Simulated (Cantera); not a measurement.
Ti(NMe2)4 + H2 + N2 (titanium nitride, carbide and oxide coatings)

A closed system holds: 1 mol Ti(NMe2)4, 23 mol H2, 190 mol N2, held at 1775 K.

These are equilibrium values from Cantera (NASA tables, ideal gas, pure condensed phases), not measurements of a reactor. Candidate condensed phases: C, C6H6, C7H8, C8H18, Ti, TiC, TiN; 93 gas species. The feed counts by its element totals alone. TiN, TiC: taken at fixed stoichiometry. Condensed phases not in the tables: solid solutions among these carbides, nitrides and lower oxides. Rates play no part.

```csv
P (Pa),log p N2,log p H2,log p H,log p HCN,log p HNC,log p C2H2 (acetylene),log p CH4,log p CN,n C(graphite),n TiC(s),n TiN(s)
10,-4.08,-4.83,-5.96,-6.72,-8.17,-8.68,-12.74,-9.73,6.54,1.000,0
37,-3.51,-4.26,-5.67,-6.15,-7.59,-8.10,-11.59,-9.44,6.54,1.000,0
140,-2.93,-3.67,-5.38,-5.57,-7.01,-7.52,-10.42,-9.15,6.53,1.000,0
520,-2.36,-3.10,-5.09,-5.00,-6.44,-6.95,-9.28,-8.87,6.53,1.00,0
1900,-1.79,-2.54,-4.81,-4.43,-5.88,-6.38,-8.15,-8.58,6.53,1.00,0
7200,-1.22,-1.96,-4.52,-3.85,-5.30,-5.80,-6.99,-8.30,6.53,1.00,0
27000,-0.64,-1.38,-4.23,-3.28,-4.72,-5.23,-5.84,-8.01,6.53,1.00,0
100000,-0.07,-0.81,-3.95,-2.71,-4.15,-4.66,-4.71,-7.72,7.53,0,1.00
```
log p: log10 of the partial pressure in bar; n: condensed amount in mol.

From 0.0750 Torr to 203 Torr the condensed part is C(graphite) + TiC(s). At 750 Torr the condensed part is C(graphite) + TiN(s).
